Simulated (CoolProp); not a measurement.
A single-stage vapour-compression cycle with the fluid: evaporating at 285.15 K (dew point), condensing at 353.15 K (bubble point), superheat 0 K, subcooling 0 K, compressor efficiency 0.6, no pressure losses. The same conditions are run with several fluids, on thermodynamics alone (safety and materials aside).

Model: reference Helmholtz-energy equation of state of each fluid (R1336mzz(Z): McLinden 2020; propylene: Lemmon 2013; R1234ze(E): Thol 2016; n-hexane: Thol 2019; R236EA: Rui 2013; R1336mzz(E): Akasaka 2023), in CoolProp.

Rank R1336mzz(Z), propylene, R1234ze(E), n-hexane, R236EA, R1336mzz(E) by cooling COP, highest first.

n-hexane (1.78), R1336mzz(Z) (1.62), R236EA (1.48), R1336mzz(E) (1.40), R1234ze(E) (1.36), propylene (1.24)

```tsv
fluid	pressure ratio	discharge temperature (K)	refrigerating effect (kJ/kg)	volumetric capacity (kJ/m³)
R1336mzz(Z)	10.0	355.3	88.1	270
propylene	4.52	384.8	150	2580
R1234ze(E)	6.09	367.4	75.1	1320
n-hexane	12.8	357.0	214	87.3
R236EA	7.85	355.5	73.5	635
R1336mzz(E)	7.96	354.9	63.9	559
```
